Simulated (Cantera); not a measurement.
A perfectly stirred reactor is fed with 2.36 % C2H4, 3.30 % O2, 94.3 % N2, at 100000 Pa; it is held at 998 K, and followed from long to short residence time.

Model: GRI-Mech 3.0 (53 species, 325 reactions), integrated in Cantera. GRI-Mech 3.0 was tuned for natural gas; its chemistry of ethylene as a main component is partial and can be far from experiment. The temperature is held fixed by assumption; the heat of reaction is taken as removed at once.

One state of this run: x C2H4 = 0.00952; x O2 = 0.00824; x C2H6 = 0.000114; x CH2O = 0.000554; x HO2 = 4.41e-5. x: mole fraction; the columns are a selection and need not sum to one.

**Question.** Which value of τ (s) does it belong to?
A. 0.0024
B. 0.028
C. 0.051
D. 0.18

**Answer.** C, 0.051
